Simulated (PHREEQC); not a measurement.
Make-up at 25 °C: 130 mmol/kgw ZnCl2, 54 mmol/kgw Na2SO4 and 0.11 mmol/kgw FeSO4. Closed to the air; pH follows from the charge balance.

The numbers come from PHREEQC with the ion-association model, wateq4f.dat.

Give the saturation index SI = log(IAP/K) of Zincite(c) (ZnO), Zn(OH)2-e (Zn(OH)2), Goslarite (ZnSO4:7H2O), before anything precipitates. Which could form?

Zincite(c) -2.64; Zn(OH)2-e -3.01; Goslarite -2.03. All of them are undersaturated. (pH 5.07.)

A positive SI says that a solid can form, not how fast.
